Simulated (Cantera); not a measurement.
Cantera with NASA thermochemical tables; ideal gases at 1 bar, condensed phases pure. Values are per mole of reaction as written; species without (g) are pure solids or liquids, kept so even where they would boil at 1 bar. VN, VO: taken at fixed stoichiometry.

Q: Between 300 and 1298 K, where is each reaction favourable under standard conditions?
- NO(g) + 3 VO → VN + V2O4

A: 
- NO(g) + 3 VO → VN + V2O4: ΔG° is -384 kJ at 300 K and -223 kJ at 1298 K; it stays negative (K > 1). ΔH° is -431 kJ and ΔS° -161 J/K at 1298 K.
